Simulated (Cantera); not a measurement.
Mixture: C2H4 : O2 : N2 = 1 : 2 : 8.8 (molar parts), equivalence ratio 1.5, at 101000 Pa, adiabatic and at constant pressure. Ignition delay is the time to a rise of 400 K.

Cantera simulation using GRI-Mech 3.0 (53 species, 325 reactions); the numbers are that mechanism's predictions, not measurements. GRI-Mech 3.0 was tuned for natural gas; its chemistry of ethylene as a main component is partial and can be far from experiment.

### Question
Predict: delay at 1198 K; delay at 1273 K; delay at 1348 K; delay at 1423 K; delay at 1498 K; delay at 1573 K; delay at 1648 K; apparent activation energy between 1498 and 1648 K.

### Answer
```
Property                                               Result
--------------------------------------------------  ---------
delay at 1198 K                                      0.566 ms
delay at 1273 K                                      0.147 ms
delay at 1348 K                                       72.3 µs
delay at 1423 K                                       45.1 µs
delay at 1498 K                                       31.5 µs
delay at 1573 K                                       23.5 µs
delay at 1648 K                                       18.2 µs
apparent activation energy between 1498 and 1648 K  75 kJ/mol
```
